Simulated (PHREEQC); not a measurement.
PHREEQC input (ion-association model, wateq4f.dat):

```
SOLUTION_SPECIES
  PO4-3 + 3H+ = H3PO4  # constants of phreeqc.dat
    -log_k 21.721
    -delta_h -10.1 kJ
SOLUTION 1
  temp 57
  units mmol/kgw
  pH 7 charge
  P 2.4
  N(-3) 1.4
  Cl 0.17
  K 0.17
END
```

Output (species under 1e-12 mol/kgw left out):

```
Initial solution 1.

-----------------------------Solution composition------------------------------

	Elements           Molality       Moles

	Cl                1.700e-04   1.700e-04
	K                 1.700e-04   1.700e-04
	N(-3)             1.400e-03   1.400e-03
	P                 2.400e-03   2.400e-03

----------------------------Description of solution----------------------------

                                       pH  =   3.167      Charge balance
                                       pe  =   4.000
                        Activity of water  =   1.000
                 Ionic strength (mol/kgw)  =   2.287e-03
                       Mass of water (kg)  =   1.000e+00
                 Total alkalinity (eq/kg)  =  -1.000e-03
                       Temperature (°C)  =  57.00
                  Electrical balance (eq)  =   3.468e-15
 Percent error, 100*(Cat-|An|)/(Cat+|An|)  =   0.00
                               Iterations  =  10
                                  Total H  = 1.110238e+02
                                  Total O  = 5.551582e+01

----------------------------Distribution of species----------------------------

                                               Log       Log       Log    mole V
   Species          Molality    Activity  Molality  Activity     Gamma  cm³/mol

   H+              7.171e-04   6.806e-04    -3.144    -3.167    -0.023      0.00
   OH-             1.227e-10   1.160e-10    -9.911    -9.936    -0.025     (0)
   H2O             5.551e+01   9.999e-01     1.744    -0.000     0.000     18.30
Cl            1.700e-04
   Cl-             1.700e-04   1.607e-04    -3.770    -3.794    -0.025     (0)
K             1.700e-04
   K+              1.700e-04   1.607e-04    -3.770    -3.794    -0.025     (0)
   KHPO4-          7.112e-11   6.731e-11   -10.148   -10.172    -0.024     (0)
N(-3)         1.400e-03
   NH4+            1.400e-03   1.324e-03    -2.854    -2.878    -0.024     (0)
   NH3             8.459e-09   8.459e-09    -8.073    -8.073     0.000     (0)
P             2.400e-03
   H2PO4-          2.117e-03   2.003e-03    -2.674    -2.698    -0.024     (0)
   H3PO4           2.832e-04   2.833e-04    -3.548    -3.548     0.000     (0)
   HPO4-2          2.681e-07   2.149e-07    -6.572    -6.668    -0.096     (0)
   KHPO4-          7.112e-11   6.731e-11   -10.148   -10.172    -0.024     (0)

------------------------------Saturation indices-------------------------------

  Phase               SI** log IAP   log K(330 K,   1 atm)

  H2(g)           -14.33    -17.61   -3.27  H2
  H2O(g)           -0.76     -0.00    0.76  H2O
  NH3(g)           -9.26     -8.07    1.19  NH3
  O2(g)           -44.78    -47.84   -3.06  O2

**For a gas, SI = log10(fugacity). Fugacity = pressure * phi / 1 atm.
  For ideal gases, phi = 1.
```

Precipitation was switched off in this run. H3PO4, which wateq4f.dat lacks, is added to it with the constant of phreeqc.dat. Away from 25 °C the constants follow the database's enthalpies or fits; those with neither stay at their 25 °C values. Rows of some solids may be left out of the saturation table. The pe isn't typed and stays at its default of 4, so the indices of metals, sulfur and redox gases mean little. Solids whose constants lack an enthalpy keep their 25 °C log K in the table.
